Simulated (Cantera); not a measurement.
An isothermal, constant-pressure homogeneous reactor starts with C2H6 : O2 : N2 = 0.0039 : 0.0023 : 1 (molar parts), equivalence ratio 5.9, at 1348 K and 13.8 atm. Integrator tolerance rtol = 1e-08.

Cantera simulation using GRI-Mech 3.0 (53 species, 325 reactions); the numbers are that mechanism's predictions, not measurements. GRI-Mech 3.0 stops at C3 and has no aromatics, soot or wall deposition, so with more carbon than oxygen in the feed, carbon stays in small species such as C2H2 where larger ones or solid carbon would form. The pressure lies above the range GRI-Mech 3.0 was tuned for (to about 10 atm).

Task: What does this change do: 0.019 parts CH4 added?

Result: 
```csv
quantity,before,after
x(C2H6) at 6.00 s,4.18e-7 (gas-phase equilibrium 3.19e-8),1.15e-5 (gas-phase equilibrium 4.23e-6)
x(O2) at 6.00 s,<1e-12 (gas-phase equilibrium <1e-12),<1e-12 (gas-phase equilibrium <1e-12)
x(NO) at 6.00 s,1.44e-12 (gas-phase equilibrium <1e-12),<1e-12 (gas-phase equilibrium <1e-12)
x(OH) at 6.00 s,2.32e-10 (gas-phase equilibrium <1e-12),1.24e-10 (gas-phase equilibrium <1e-12)
x(C2H4) at 6.00 s,0.000214 (gas-phase equilibrium 7.81e-6),0.00131 (gas-phase equilibrium 0.000388)
x(CO2) at 6.00 s,0.000191 (gas-phase equilibrium 1.43e-8),0.000113 (gas-phase equilibrium 5.11e-9)
```

Task: What does this change do: C2H6 0.0039 to 0.014 parts?

Result: 
| quantity | before | after |
|---|---|---|
| x(C2H6) at 6.00 s | 4.18e-7 (gas-phase equilibrium 3.19e-8) | 1.00e-5 (gas-phase equilibrium 3.58e-6) |
| x(O2) at 6.00 s | <1e-12 (gas-phase equilibrium <1e-12) | <1e-12 (gas-phase equilibrium <1e-12) |
| x(NO) at 6.00 s | 1.44e-12 (gas-phase equilibrium <1e-12) | <1e-12 (gas-phase equilibrium <1e-12) |
| x(OH) at 6.00 s | 2.32e-10 (gas-phase equilibrium <1e-12) | 1.32e-10 (gas-phase equilibrium <1e-12) |
| x(C2H4) at 6.00 s | 0.000214 (gas-phase equilibrium 7.81e-6) | 0.00187 (gas-phase equilibrium 0.000422) |
| x(CO2) at 6.00 s | 0.000191 (gas-phase equilibrium 1.43e-8) | 9.03e-5 (gas-phase equilibrium 3.84e-9) |
